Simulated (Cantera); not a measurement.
A closed system holds: 1 mol Cu, 3.4 mol NH3, 0.96 mol CO, at 0.0133 bar.

Points: T (K) = 700, 800, 900, 1000, 1100, 1200, 1300, 1400, 1500, 1600, 1700, 1800, 1900, 2000.

Cantera's Mixture.equilibrate('TP', solver="vcs", rtol=1e-11, max_steps=5000) on the NASA tables stopped like this:

```
T = 700 K  P = 1333.22 Pa  gas = 6.833 mol
   x: H2 5.945e-01  N2 2.488e-01  H2O 7.158e-02  CH4 4.009e-02  CO2 2.391e-02  CO 2.109e-02  NH3 2.856e-05
   condensed (mol): C(gr) 0.3786  Cu(cr) 1
T = 800 K  P = 1333.22 Pa  gas = 7.49 mol
   x: H2 6.478e-01  N2 2.270e-01  CO 8.920e-02  H2O 1.803e-02  CO2 1.047e-02  CH4 7.521e-03  NH3 9.901e-06
   condensed (mol): C(gr) 0.1571  Cu(cr) 1
ERROR: FAILURE its = 5001!

*******************************************************************************
CanteraError thrown by MultiPhase::equilibrate:
VCS solver failed. Return code: -1
*******************************************************************************
```

Task: What got this run through?

Result: Several could match; the one computed here: The failure is numerical, not chemical. The same input converged with solver="gibbs", rtol=1e-10, max_steps=50000, and the result passed a check of the equilibrium conditions:
```
T = 700 K  P = 1333.22 Pa  gas = 6.833 mol
   x: H2 5.945e-01  N2 2.488e-01  H2O 7.158e-02  CH4 4.009e-02  CO2 2.391e-02  CO 2.109e-02  NH3 2.856e-05
   condensed (mol): C(gr) 0.3786  Cu(cr) 1
T = 800 K  P = 1333.22 Pa  gas = 7.49 mol
   x: H2 6.478e-01  N2 2.270e-01  CO 8.920e-02  H2O 1.803e-02  CO2 1.047e-02  CH4 7.521e-03  NH3 9.901e-06
   condensed (mol): C(gr) 0.1571  Cu(cr) 1
T = 900 K  P = 1333.22 Pa  gas = 7.718 mol
   x: H2 6.547e-01  N2 2.203e-01  CO 1.197e-01  H2O 2.536e-03  CH4 1.783e-03  CO2 1.067e-03  NH3 4.014e-06
   condensed (mol): C(gr) 0.01404  Cu(cr) 1
T = 1000 K  P = 1333.22 Pa  gas = 7.752 mol
   x: H2 6.564e-01  N2 2.193e-01  CO 1.232e-01  CH4 5.437e-04  H2O 4.299e-04  CO2 1.158e-04  HCN 1.952e-06  NH3 1.933e-06
   condensed (mol): Cu(cr) 1
T = 1100 K  P = 1333.22 Pa  gas = 7.758 mol
   x: H2 6.570e-01  N2 2.191e-01  CO 1.236e-01  CH4 1.509e-04  H2O 1.325e-04  CO2 2.459e-05  HCN 6.162e-06  NH3 1.056e-06
   condensed (mol): Cu(cr) 1
T = 1200 K  P = 1333.22 Pa  gas = 7.759 mol
   x: H2 6.571e-01  N2 2.191e-01  CO 1.237e-01  H2O 5.434e-05  CH4 4.705e-05  HCN 1.463e-05  CO2 7.448e-06  H 1.385e-06
   condensed (mol): Cu(cr) 1
T = 1300 K  P = 1333.22 Pa  gas = 7.76 mol
   x: H2 6.572e-01  N2 2.191e-01  CO 1.237e-01  H2O 3.336e-05  HCN 2.326e-05  CH4 1.341e-05  Cu 1.183e-05  H 7.767e-06  CO2 3.562e-06
   condensed (mol): Cu(cr) 0.9999
T = 1400 K  P = 1333.22 Pa  gas = 7.761 mol
   x: H2 6.571e-01  N2 2.190e-01  CO 1.237e-01  Cu 1.012e-04  H 3.415e-05  H2O 2.831e-05  HCN 2.683e-05  CH4 3.544e-06  CO2 2.455e-06
   condensed (mol): Cu(L) 0.9992
T = 1500 K  P = 1333.22 Pa  gas = 7.765 mol
   x: H2 6.567e-01  N2 2.189e-01  CO 1.236e-01  Cu 6.169e-04  H 1.235e-04  HCN 2.751e-05  H2O 2.708e-05  CO2 1.970e-06  CH4 1.014e-06
   condensed (mol): Cu(L) 0.9952
T = 1600 K  P = 1333.22 Pa  gas = 7.784 mol
   x: H2 6.549e-01  N2 2.184e-01  CO 1.233e-01  Cu 2.982e-03  H 3.811e-04  HCN 2.732e-05  H2O 2.666e-05  Cu2 2.134e-06  CO2 1.670e-06
   condensed (mol): Cu(L) 0.9768
T = 1700 K  P = 1333.22 Pa  gas = 7.858 mol
   x: H2 6.485e-01  N2 2.163e-01  CO 1.221e-01  Cu 1.191e-02  H 1.028e-03  HCN 2.669e-05  H2O 2.620e-05  Cu2 1.441e-05  CO2 1.444e-06
   condensed (mol): Cu(L) 0.9062
T = 1800 K  P = 1333.22 Pa  gas = 8.099 mol
   x: H2 6.284e-01  N2 2.099e-01  CO 1.185e-01  Cu 4.061e-02  H 2.458e-03  Cu2 7.787e-05  HCN 2.523e-05  H2O 2.502e-05  CO2 1.235e-06
   condensed (mol): Cu(L) 0.6698
T = 1900 K  P = 1333.22 Pa  gas = 8.78 mol
   x: H2 5.782e-01  N2 1.936e-01  Cu 1.133e-01  CO 1.093e-01  H 5.226e-03  Cu2 3.049e-04  H2O 2.217e-05  HCN 2.210e-05  HNC 1.037e-06
   condensed (mol): none
T = 2000 K  P = 1333.22 Pa  gas = 8.805 mol
   x: H2 5.738e-01  N2 1.931e-01  Cu 1.132e-01  CO 1.090e-01  H 1.067e-02  Cu2 1.641e-04  H2O 2.206e-05  HCN 2.174e-05  HNC 1.236e-06
   condensed (mol): none
```

The gas is ideal and each condensed phase is pure.
